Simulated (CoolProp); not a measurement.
CF3OCH3 (HFE-143m) at 298.15 K and 3.37 MPa is throttled through a valve to 0.567 MPa with no heat exchange. Each further row changes one setting.

Values from CoolProp's reference Helmholtz-energy equation of state, Akasaka 2012.

```csv
case,temperature change (K),final phase,final density (kg/m³)
as stated,(withheld),"two-phase, vapour fraction 0.005",(withheld)
outlet pressure 0.17 MPa,(withheld),"two-phase, vapour fraction 0.250",32.9
outlet pressure 0.737 MPa,+0.2,(withheld),1090
```

Q: Complete the blanks.

A: 
- as stated, temperature change (K): -0.4
- as stated, final density (kg/m³): 909
- outlet pressure 0.17 MPa, temperature change (K): -36.1
- outlet pressure 0.737 MPa, final phase: liquid
